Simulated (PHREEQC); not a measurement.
PHREEQC input (ion-association model, phreeqc.dat):

```
SOLUTION 1
  temp 20
  pressure 100
  units mmol/kgw
  pH 7 charge
  S(-2) 4.2
  Na 22.4
  C(4) 14
END
```

Output (species under 1e-08 mol/kgw left out):

```
Initial solution 1.

-----------------------------Solution composition------------------------------

	Elements           Molality       Moles

	C(4)              1.400e-02   1.400e-02
	Na                2.240e-02   2.240e-02
	S(-2)             4.200e-03   4.200e-03

----------------------------Description of solution----------------------------

                                       pH  =   9.699      Charge balance
                                       pe  =   4.000
    Specific Conductance (µS/cm,  20°C)  = 1822
                        Density (g/cm³)  =   1.00395
                               Volume (L)  =   0.99757
                        Activity of water  =   0.999
                 Ionic strength (mol/kgw)  =   2.524e-02
                       Mass of water (kg)  =   1.000e+00
                 Total alkalinity (eq/kg)  =   2.240e-02
                       Total CO2 (mol/kg)  =   1.400e-02
                       Temperature (°C)  =  20.00
                           Pressure (atm)  = 100.00
                  Electrical balance (eq)  =  -1.189e-15
 Percent error, 100*(Cat-|An|)/(Cat+|An|)  =  -0.00
                               Iterations  =   8
                                  Total H  = 1.110265e+02
                                  Total O  = 5.554826e+01

----------------------------Distribution of species----------------------------

                                               Log       Log       Log    mole V
   Species          Molality    Activity  Molality  Activity     Gamma  cm³/mol

   OH-             4.367e-05   3.737e-05    -4.360    -4.427    -0.068     -3.69
   H2O             5.551e+01   9.993e-01     1.744    -0.000     0.000     17.97
C(4)          1.400e-02
   HCO3-           9.733e-03   8.430e-03    -2.012    -2.074    -0.062     24.54
   CO3-2           3.551e-03   1.998e-03    -2.450    -2.699    -0.250     -4.37
   NaCO3-          6.127e-04   5.273e-04    -3.213    -3.278    -0.065     -0.28
   NaHCO3          9.920e-05   9.978e-05    -4.003    -4.001     0.003      1.80
   CO2             3.610e-06   3.631e-06    -5.443    -5.440     0.003     34.15
Na            2.240e-02
   Na+             2.169e-02   1.872e-02    -1.664    -1.728    -0.064     -1.26
   NaCO3-          6.127e-04   5.273e-04    -3.213    -3.278    -0.065     -0.28
   NaHCO3          9.920e-05   9.978e-05    -4.003    -4.001     0.003      1.80
S(-2)         4.200e-03
   HS-             4.190e-03   3.586e-03    -2.378    -2.445    -0.068     20.52
   H2S             6.822e-06   6.861e-06    -5.166    -5.164     0.003     36.97
   S-2             2.982e-06   1.662e-06    -5.525    -5.779    -0.254     (0)

------------------------------Saturation indices-------------------------------

  Phase               SI** log IAP   log K(293 K, 100 atm)

  CO2(g)           -3.97     -5.44   -1.47  CO2
  H2(g)           -27.44    -30.58   -3.14  H2
  H2O(g)           -1.60     -0.00    1.60  H2O
  H2S(g)           -4.10    -12.14   -8.04  H2S
  O2(g)           -30.05    -32.96   -2.91  O2
  Sulfur           17.30     22.23    4.93  S

**For a gas, SI = log10(fugacity). Fugacity = pressure * phi / 1 atm.
  For ideal gases, phi = 1.
```

No solid was allowed to form. Under pressure, the constants of complexes without a molar volume in the database are unreliable. Rows of some solids may be left out of the saturation table. The pe isn't typed and stays at its default of 4, so the indices of metals, sulfur and redox gases mean little. Solids without a molar volume get a wrong pressure term in the table.
